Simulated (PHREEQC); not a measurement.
PHREEQC input (ion-association model, phreeqc.dat):

```
SOLUTION 1
  temp 25
  units mol/kgw
  pH 7 charge
  Cl 0.023442
  Fe(3) 0.0078
  S(6) 0.03
  Na 4.2e-05
END
```

Output (species under 1e-08 mol/kgw left out):

```
Initial solution 1.

-----------------------------Solution composition------------------------------

	Elements           Molality       Moles

	Cl                2.344e-02   2.344e-02
	Fe(3)             7.800e-03   7.800e-03
	Na                4.200e-05   4.200e-05
	S(6)              3.000e-02   3.000e-02

----------------------------Description of solution----------------------------

                                       pH  =   1.429      Charge balance
                                       pe  =   4.000
    Specific Conductance (µS/cm,  25°C)  = 16307
                        Density (g/cm³)  =   1.00010
                               Volume (L)  =   1.00411
                        Activity of water  =   0.998
                 Ionic strength (mol/kgw)  =   6.472e-02
                       Mass of water (kg)  =   1.000e+00
                 Total alkalinity (eq/kg)  =  -7.560e-02
                       Temperature (°C)  =  25.00
                  Electrical balance (eq)  =  -3.938e-16
 Percent error, 100*(Cat-|An|)/(Cat+|An|)  =  -0.00
                               Iterations  =  15
                                  Total H  = 1.110725e+02
                                  Total O  = 5.562627e+01

----------------------------Distribution of species----------------------------

                                               Log       Log       Log    mole V
   Species          Molality    Activity  Molality  Activity     Gamma  cm³/mol

   H+              4.414e-02   3.722e-02    -1.355    -1.429    -0.074      0.00
   H2O             5.551e+01   9.983e-01     1.744    -0.001     0.000     18.07
Cl            2.344e-02
   Cl-             2.327e-02   1.855e-02    -1.633    -1.732    -0.098     18.28
   FeCl+2          1.610e-04   6.931e-05    -3.793    -4.159    -0.366     (0)
   FeCl2+          7.090e-06   5.743e-06    -5.149    -5.241    -0.092     (0)
   FeCl3           1.049e-08   1.065e-08    -7.979    -7.973     0.006     (0)
Fe(3)         7.800e-03
   FeSO4+          5.544e-03   4.491e-03    -2.256    -2.348    -0.092     (0)
   FeHSO4+2        1.059e-03   4.476e-04    -2.975    -3.349    -0.374     (0)
   Fe+3            5.742e-04   1.237e-04    -3.241    -3.907    -0.666     (0)
   Fe(SO4)2-       4.033e-04   3.252e-04    -3.394    -3.488    -0.094     (0)
   FeCl+2          1.610e-04   6.931e-05    -3.793    -4.159    -0.366     (0)
   FeOH+2          4.979e-05   2.143e-05    -4.303    -4.669    -0.366     (0)
   FeCl2+          7.090e-06   5.743e-06    -5.149    -5.241    -0.092     (0)
   Fe2(OH)2+4      3.879e-07   1.236e-08    -6.411    -7.908    -1.497     (0)
   Fe(OH)2+        2.339e-07   1.904e-07    -6.631    -6.720    -0.089     (0)
   FeCl3           1.049e-08   1.065e-08    -7.979    -7.973     0.006     (0)
Na            4.200e-05
   Na+             4.132e-05   3.347e-05    -4.384    -4.475    -0.091     -1.17
   NaSO4-          6.822e-07   5.552e-07    -6.166    -6.256    -0.089     15.73
S(6)          3.000e-02
   HSO4-           1.485e-02   1.198e-02    -1.828    -1.922    -0.094     40.48
   SO4-2           7.735e-03   3.310e-03    -2.112    -2.480    -0.369     15.35
   FeSO4+          5.544e-03   4.491e-03    -2.256    -2.348    -0.092     (0)
   FeHSO4+2        1.059e-03   4.476e-04    -2.975    -3.349    -0.374     (0)
   Fe(SO4)2-       4.033e-04   3.252e-04    -3.394    -3.488    -0.094     (0)
   NaSO4-          6.822e-07   5.552e-07    -6.166    -6.256    -0.089     15.73

------------------------------Saturation indices-------------------------------

  Phase               SI** log IAP   log K(298 K,   1 atm)

  Fe(OH)3(a)       -4.51      0.38    4.89  Fe(OH)3
  Goethite          1.38      0.38   -1.00  FeOOH
  H2(g)           -10.91    -14.01   -3.10  H2
  H2O(g)           -1.50     -0.00    1.50  H2O
  Halite           -7.78     -6.21    1.57  NaCl
  Hematite          4.77      0.76   -4.01  Fe2O3
  O2(g)           -61.47    -64.36   -2.89  O2

**For a gas, SI = log10(fugacity). Fugacity = pressure * phi / 1 atm.
  For ideal gases, phi = 1.
```

No solid was allowed to form. The solution is supersaturated, for example in Hematite (slow to form), Goethite (slow to form), so a real one may precipitate; this is no full list. Species that the database lacks are ignored. Rows of some solids may be left out of the saturation table. The pe isn't typed and stays at its default of 4, so the indices of metals, sulfur and redox gases mean little. The printed conductance leaves out ions that have no diffusion coefficient in the database.
